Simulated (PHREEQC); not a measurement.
PHREEQC input (ion-association model, wateq4f.dat):

```
SOLUTION 1
  temp 25
  units mol/kgw
  pH 7 charge
  Cl 0.24434
  Cd 0.052
  Ni 0.07
  F 0.00038
  Na 0.00072
END
```

Output:

```
Initial solution 1.

-----------------------------Solution composition------------------------------

	Elements           Molality       Moles

	Cd                5.200e-02   5.200e-02
	Cl                2.443e-01   2.443e-01
	F                 3.800e-04   3.800e-04
	Na                7.200e-04   7.200e-04
	Ni                7.000e-02   7.000e-02

----------------------------Description of solution----------------------------

                                       pH  =   5.538      Charge balance
                                       pe  =   4.000
                        Activity of water  =   0.995
                 Ionic strength (mol/kgw)  =   2.421e-01
                       Mass of water (kg)  =   1.000e+00
                 Total alkalinity (eq/kg)  =   1.171e-14
                       Temperature (°C)  =  25.00
                  Electrical balance (eq)  =   8.809e-11
 Percent error, 100*(Cat-|An|)/(Cat+|An|)  =   0.00
                               Iterations  =  11
                                  Total H  = 1.110124e+02
                                  Total O  = 5.550622e+01

----------------------------Distribution of species----------------------------

                                               Log       Log       Log    mole V
   Species          Molality    Activity  Molality  Activity     Gamma  cm³/mol

   H+              3.667e-06   2.898e-06    -5.436    -5.538    -0.102      0.00
   OH-             4.971e-09   3.437e-09    -8.304    -8.464    -0.160     (0)
   H2O             5.551e+01   9.950e-01     1.744    -0.002     0.000     18.07
Cd            5.200e-02
   CdCl+           3.239e-02   2.395e-02    -1.490    -1.621    -0.131     (0)
   CdCl2           1.142e-02   1.207e-02    -1.942    -1.918     0.024     (0)
   Cd+2            6.940e-03   2.074e-03    -2.159    -2.683    -0.525     (0)
   CdCl3-          1.246e-03   9.210e-04    -2.905    -3.036    -0.131     (0)
   CdF+            6.804e-06   5.031e-06    -5.167    -5.298    -0.131     (0)
   CdOHCl          3.212e-06   3.396e-06    -5.493    -5.469     0.024     (0)
   CdOH+           8.009e-08   5.922e-08    -7.096    -7.228    -0.131     (0)
   Cd2OH+3         9.111e-09   6.014e-10    -8.040    -9.221    -1.180     (0)
   CdF2            2.303e-09   2.435e-09    -8.638    -8.613     0.024     (0)
   Cd(OH)2         1.033e-12   1.092e-12   -11.986   -11.962     0.024     (0)
   Cd(OH)3-        5.689e-20   4.206e-20   -19.245   -19.376    -0.131     (0)
   Cd(OH)4-2       4.307e-28   1.287e-28   -27.366   -27.890    -0.525     (0)
Cl            2.443e-01
   Cl-             1.734e-01   1.209e-01    -0.761    -0.917    -0.157     (0)
   CdCl+           3.239e-02   2.395e-02    -1.490    -1.621    -0.131     (0)
   CdCl2           1.142e-02   1.207e-02    -1.942    -1.918     0.024     (0)
   NiCl+           7.395e-03   5.467e-03    -2.131    -2.262    -0.131     (0)
   NiCl2           2.270e-03   2.400e-03    -2.644    -2.620     0.024     (0)
   CdCl3-          1.246e-03   9.210e-04    -2.905    -3.036    -0.131     (0)
   CdOHCl          3.212e-06   3.396e-06    -5.493    -5.469     0.024     (0)
F             3.800e-04
   F-              2.787e-04   1.927e-04    -3.555    -3.715    -0.160     (0)
   NiF+            9.361e-05   6.921e-05    -4.029    -4.160    -0.131     (0)
   CdF+            6.804e-06   5.031e-06    -5.167    -5.298    -0.131     (0)
   HF              7.921e-07   8.375e-07    -6.101    -6.077     0.024     (0)
   NaF             5.543e-08   5.860e-08    -7.256    -7.232     0.024     (0)
   CdF2            2.303e-09   2.435e-09    -8.638    -8.613     0.024     (0)
   HF2-            8.957e-10   6.193e-10    -9.048    -9.208    -0.160     (0)
   H2F2            1.729e-12   1.828e-12   -11.762   -11.738     0.024     (0)
H(0)          1.125e-22
   H2              5.623e-23   5.945e-23   -22.250   -22.226     0.024     (0)
Na            7.200e-04
   Na+             7.199e-04   5.285e-04    -3.143    -3.277    -0.134     (0)
   NaF             5.543e-08   5.860e-08    -7.256    -7.232     0.024     (0)
Ni            7.000e-02
   Ni+2            6.024e-02   1.800e-02    -1.220    -1.745    -0.525     (0)
   NiCl+           7.395e-03   5.467e-03    -2.131    -2.262    -0.131     (0)
   NiCl2           2.270e-03   2.400e-03    -2.644    -2.620     0.024     (0)
   NiF+            9.361e-05   6.921e-05    -4.029    -4.160    -0.131     (0)
   NiOH+           1.154e-06   8.531e-07    -5.938    -6.069    -0.131     (0)
   Ni(OH)2         2.007e-10   2.122e-10    -9.698    -9.673     0.024     (0)
   Ni(OH)3-        9.853e-16   7.285e-16   -15.006   -15.138    -0.131     (0)
O(0)          0.000e+00
   O2              0.000e+00   0.000e+00   -47.957   -47.933     0.024     (0)

------------------------------Saturation indices-------------------------------

  Phase               SI** log IAP   log K(298 K,   1 atm)

  Bunsenite        -3.12      9.33   12.45  NiO
  Cd(gamma)       -24.27    -10.68   13.59  Cd
  Cd(OH)2          -5.26      8.39   13.65  Cd(OH)2
  Cd(OH)2(a)       -5.34      8.39   13.73  Cd(OH)2
  CdCl2            -3.84     -4.52   -0.68  CdCl2
  CdCl2:2.5H2O     -2.58     -4.52   -1.94  CdCl2:2.5H2O
  CdCl2:H2O        -2.81     -4.52   -1.71  CdCl2:H2O
  CdF2             -7.13    -10.11   -2.98  CdF2
  CdMetal         -24.17    -10.68   13.49  Cd
  CdOHCl           -1.59      1.93    3.52  CdOHCl
  H2(g)           -19.08    -22.23   -3.15  H2
  H2O(g)           -1.51     -0.00    1.51  H2O
  Halite           -5.78     -4.19    1.58  NaCl
  Monteponite      -5.38      8.39   13.77  CdO
  Ni(OH)2          -1.47      9.33   10.80  Ni(OH)2
  O2(g)           -45.04    -47.93   -2.89  O2

**For a gas, SI = log10(fugacity). Fugacity = pressure * phi / 1 atm.
  For ideal gases, phi = 1.
```

Precipitation was switched off in this run. Complexes and solids missing from the database can't appear. Rows of some solids may be left out of the saturation table. The pe isn't typed and stays at its default of 4, so the indices of metals, sulfur and redox gases mean little.
